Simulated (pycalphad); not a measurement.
## Effect of Si content in Al-Si-C

Computed with pycalphad from the COST 507 light-alloy database (1999), at 1 atm. These are 1990s assessments: newer ones move some temperatures and phases. Amounts are mole fractions of atoms.

| alloy | liquidus (K) | first solid | solidus (K) | phases at 875 K |
|---|---|---|---|---|
| Al-7.058Si-0.1111C (wt.%) | 1776 | AL4C3 | 850 | LIQUID 0.73, FCC_A1 0.26, AL4SIC4 0.01 |
| Al-9.409Si-0.111C (wt.%) | … | AL4C3 | 850 | … |
| Al-18.75Si-0.1106C (wt.%) | 1797 | AL8SIC7 | 850 | LIQUID 0.94, DIAMOND_A4 0.05, AL4SIC4 0.01 |
| Al-28.02Si-0.1102C (wt.%) | 1820 | AL4SIC4 | 850 | LIQUID 0.84, DIAMOND_A4 0.16, AL4SIC4 0.01 |

Q: What belongs in the gaps?

A: 
- Al-9.409Si-0.111C (wt.%), liquidus (K): 1780
- Al-9.409Si-0.111C (wt.%), phases at 875 K: LIQUID 0.99, AL4SIC4 0.01

Database names, with the compositions (at.%) that they take in these runs: AL4C3: Al 57 C 43 Si 0; AL8SIC7: Al 50 C 44 Si 6; AL4SIC4: Al 44 C 44 Si 11. FCC_A1 is fcc; DIAMOND_A4 is diamond (Si).
